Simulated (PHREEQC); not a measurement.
PHREEQC input (ion-association model, phreeqc.dat):

```
SOLUTION 1
  temp 20
  pressure 100
  units mol/kgw
  pH 7 charge
  P 0.059
  K 0.118
END
```

Output (species under 1e-08 mol/kgw left out):

```
Initial solution 1.

-----------------------------Solution composition------------------------------

	Elements           Molality       Moles

	K                 1.180e-01   1.180e-01
	P                 5.900e-02   5.900e-02

----------------------------Description of solution----------------------------

                                       pH  =   9.195      Charge balance
                                       pe  =   4.000
    Specific Conductance (µS/cm,  20°C)  = 9326
                        Density (g/cm³)  =   1.01131
                               Volume (L)  =   0.99898
                        Activity of water  =   0.997
                 Ionic strength (mol/kgw)  =   1.703e-01
                       Mass of water (kg)  =   1.000e+00
                 Total alkalinity (eq/kg)  =   5.900e-02
                       Temperature (°C)  =  20.00
                           Pressure (atm)  = 100.00
                  Electrical balance (eq)  =   3.970e-12
 Percent error, 100*(Cat-|An|)/(Cat+|An|)  =   0.00
                               Iterations  =   9
                                  Total H  = 1.110715e+02
                                  Total O  = 5.574223e+01

----------------------------Distribution of species----------------------------

                                               Log       Log       Log    mole V
   Species          Molality    Activity  Molality  Activity     Gamma  cm³/mol

   OH-             1.614e-05   1.167e-05    -4.792    -4.933    -0.141     -3.31
   H2O             5.551e+01   9.970e-01     1.744    -0.001     0.000     17.97
K             1.180e-01
   K+              1.145e-01   8.328e-02    -0.941    -1.079    -0.138      9.47
   KHPO4-          3.459e-03   2.624e-03    -2.461    -2.581    -0.120     38.84
P             5.900e-02
   HPO4-2          5.511e-02   1.760e-02    -1.259    -1.754    -0.496      8.57
   KHPO4-          3.459e-03   2.624e-03    -2.461    -2.581    -0.120     38.84
   H2PO4-          2.215e-04   1.680e-04    -3.655    -3.775    -0.120     33.71
   PO4-3           2.053e-04   1.257e-05    -3.688    -4.901    -1.213    -18.88

------------------------------Saturation indices-------------------------------

  Phase               SI** log IAP   log K(293 K, 100 atm)

  H2(g)           -26.43    -29.57   -3.14  H2
  H2O(g)           -1.60     -0.00    1.60  H2O
  O2(g)           -32.07    -34.98   -2.91  O2

**For a gas, SI = log10(fugacity). Fugacity = pressure * phi / 1 atm.
  For ideal gases, phi = 1.
```

This is a speciation only: nothing precipitates in the calculation. Under pressure, the constants of complexes without a molar volume in the database are unreliable. Rows of some solids may be left out of the saturation table. The pe isn't typed and stays at its default of 4, so the indices of metals, sulfur and redox gases mean little. Solids without a molar volume get a wrong pressure term in the table.
